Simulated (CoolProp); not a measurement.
Vapour-liquid equilibrium of R134a (1) + CF3OCH3 (HFE-143m) (2) at 257 kPa; x and y are mole fractions of (1).

Model: multi-fluid Helmholtz-energy mixture model, Tillner-Roth 1994 and Akasaka 2012; pair parameters Bell 2016, in CoolProp.

```tsv
x	bubble temperature, mixture model (°C)	bubble temperature, Raoult's law (°C)	y, mixture model	y, Raoult's law
0.05	-0.3	-0.2	0.059	0.057
0.125	-0.7	-0.5	0.144	0.140
0.2	-1.1	-0.7	0.226	0.222
0.275	-1.4	-1.0	0.305	0.302
0.35	-1.8	-1.3	0.381	0.380
0.425	-2.1	-1.6	0.456	0.457
0.5	-2.3	-1.8	0.529	0.533
0.575	-2.6	-2.1	0.601	0.606
0.65	-2.8	-2.4	0.672	0.679
0.725	-3.0	-2.6	0.742	0.750
0.8	-3.2	-2.9	0.812	0.820
0.875	-3.3	-3.1	0.883	0.888
0.95	-3.5	-3.4	0.953	0.956
```

The largest gap from Raoult's law is -0.5 K in bubble temperature, at x = 0.425. No azeotrope shows between x = 0.05 and 0.95.

The pair parameters rest on a limited set of measurements; away from them the model extrapolates.
